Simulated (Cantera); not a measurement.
Source: NASA polynomial tables (part measured, part estimated), evaluated in Cantera. Values are per mole of reaction as written; species without (g) are pure solids or liquids, kept so even where they would boil at 1 bar.

Question: Between 550 and 1750 K, where is each reaction favourable under standard conditions?
- 4 NO(g) + 4 Si = 2 Si2N2O + O2(g)

Answer: 
- 4 NO(g) + 4 Si = 2 Si2N2O + O2(g): ΔG° is -1917 kJ at 550 K and -1186 kJ at 1750 K; it stays negative (K > 1). ΔH° is -2423 kJ and ΔS° -707 J/K at 1750 K.
